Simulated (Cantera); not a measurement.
Cantera run:

```python
import numpy as np
import cantera as ct

gas_names = """
    SiCL2 NO2 CL O2
""".split()
cond_names = """
    Si2N2O(s)
""".split()


# ... load() reads the species with a 1 bar reference pressure and builds the phases ...
species = {s.name: s for s in load("nasa_gas.yaml", gas_names) + load("nasa_condensed.yaml", cond_names)}
# Each term lists the table entries of one substance; the one whose range holds T is used.
reactions = {
    '4 SiCl2(g) + 4 NO2(g) = 8 Cl(g) + 2 Si2N2O + 3 O2(g)':
        [(-4, ['SiCL2']), (-4, ['NO2']), (8, ['CL']), (2, ['Si2N2O(s)']), (3, ['O2'])],
}


def pick(names, T):
    return next(species[n] for n in names if species[n].thermo.min_temp <= T <= species[n].thermo.max_temp)


results = []
for label, terms in reactions.items():
    print(label)
    print("     T/K   dH/kJ  dS/(J/K)   dG/kJ   log10 K")
    for T in [1700, 1725, 1750, 1775, 1800, 1825, 1850, 1875, 1900]:
        used = [(nu, pick(names, T)) for nu, names in terms]
        dH = sum(nu * s.thermo.h(T) for nu, s in used) / 1e6
        dS = sum(nu * s.thermo.s(T) for nu, s in used) / 1e3
        dG = dH - T * dS / 1e3
        logK = -dG * 1e6 / (ct.gas_constant * T * np.log(10))
        results.append((label, T, dH, dS, dG, logK, [s.name for _, s in used]))
        print(f"{T:8g} {dH:8.1f} {dS:8.1f} {dG:8.1f} {logK:8.2f}")
```

It prints:

```
4 SiCl2(g) + 4 NO2(g) = 8 Cl(g) + 2 Si2N2O + 3 O2(g)
     T/K   dH/kJ  dS/(J/K)   dG/kJ   log10 K
    1700   -276.7     75.4   -404.9    12.44
    1725   -274.6     76.6   -406.8    12.32
    1750   -272.5     77.8   -408.7    12.20
    1775   -270.4     79.0   -410.7    12.08
    1800   -268.3     80.2   -412.6    11.97
    1825   -266.2     81.4   -414.7    11.87
    1850   -264.0     82.5   -416.7    11.77
    1875   -261.9     83.7   -418.8    11.67
    1900   -259.7     84.8   -420.9    11.57
```

Source: NASA polynomial tables (part measured, part estimated), evaluated in Cantera. Condensed species are held in their standard states even where they would react or evaporate.
